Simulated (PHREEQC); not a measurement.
Part of a PHREEQC output (ion-association model, phreeqc.dat) (species under 1e-09 mol/kgw left out):

```
Initial solution 1.

-----------------------------Solution composition------------------------------

	Elements           Molality       Moles

	C(4)              5.130e-02   5.130e-02
	Cl                9.400e-05   9.400e-05
	F                 8.300e-04   8.300e-04
	K                 5.130e-02   5.130e-02
	Na                9.240e-04   9.240e-04

----------------------------Description of solution----------------------------

                                       pH  =   8.169      Charge balance
                                       pe  =   4.000
    Specific Conductance (µS/cm,  25°C)  = 5352
                        Density (g/cm³)  =   1.00046
                               Volume (L)  =   1.00471
                        Activity of water  =   0.998
                 Ionic strength (mol/kgw)  =   5.282e-02
                       Mass of water (kg)  =   1.000e+00
                 Total alkalinity (eq/kg)  =   5.130e-02
                       Total CO2 (mol/kg)  =   5.130e-02
                       Temperature (°C)  =  25.00
                  Electrical balance (eq)  =  -1.263e-11
 Percent error, 100*(Cat-|An|)/(Cat+|An|)  =  -0.00
                               Iterations  =   6
                                  Total H  = 1.110625e+02
                                  Total O  = 5.565950e+01

----------------------------Distribution of species----------------------------

                                               Log       Log       Log    mole V
   Species          Molality    Activity  Molality  Activity     Gamma  cm³/mol

   OH-             1.847e-06   1.492e-06    -5.734    -5.826    -0.093     -3.86
   H+              7.953e-09   6.773e-09    -8.099    -8.169    -0.070      0.00
   H2O             5.551e+01   9.982e-01     1.744    -0.001     0.000     18.07
C(4)          5.130e-02
   HCO3-           5.004e-02   4.131e-02    -1.301    -1.384    -0.083     24.99
   CO2             6.225e-04   6.302e-04    -3.206    -3.201     0.005     34.43
   CO3-2           6.159e-04   2.860e-04    -3.210    -3.544    -0.333     -4.50
   NaHCO3          1.701e-05   1.722e-05    -4.769    -4.764     0.005      1.80
   NaCO3-          4.825e-06   3.947e-06    -5.316    -5.404    -0.087     -0.60
   (CO2)2          7.201e-09   7.289e-09    -8.143    -8.137     0.005     68.87
Cl            9.400e-05
   Cl-             9.400e-05   7.621e-05    -4.027    -4.118    -0.091     18.26
F             8.300e-04
   F-              8.297e-04   6.702e-04    -3.081    -3.174    -0.093     -1.13
   NaF             2.824e-07   2.858e-07    -6.549    -6.544     0.005      7.26
   HF              6.725e-09   6.807e-09    -8.172    -8.167     0.005     12.50
K             5.130e-02
   K+              5.130e-02   4.151e-02    -1.290    -1.382    -0.092      9.17
Na            9.240e-04
   Na+             9.019e-04   7.411e-04    -3.045    -3.130    -0.085     -1.20
   NaHCO3          1.701e-05   1.722e-05    -4.769    -4.764     0.005      1.80
   NaCO3-          4.825e-06   3.947e-06    -5.316    -5.404    -0.087     -0.60
   NaF             2.824e-07   2.858e-07    -6.549    -6.544     0.005      7.26

------------------------------Saturation indices-------------------------------

  Phase               SI** log IAP   log K(298 K,   1 atm)

  CO2(g)           -1.73     -3.20   -1.47  CO2
  H2(g)           -24.39    -27.49   -3.10  H2
  H2O(g)           -1.50     -0.00    1.50  H2O
  Halite           -8.82     -7.25    1.57  NaCl
  O2(g)           -34.51    -37.40   -2.89  O2
  Sylvite          -6.40     -5.50    0.90  KCl

**For a gas, SI = log10(fugacity). Fugacity = pressure * phi / 1 atm.
  For ideal gases, phi = 1.
```

Problem. What share of the C does its main species hold, and what mean charge does dissolved C carry?

Solution. HCO3- holds 98 % of the C; over all its species the charge per C is -1.00.

Precipitation was switched off in this run. Rows of some solids may be left out of the saturation table. The pe isn't typed and stays at its default of 4, so the indices of metals, sulfur and redox gases mean little.
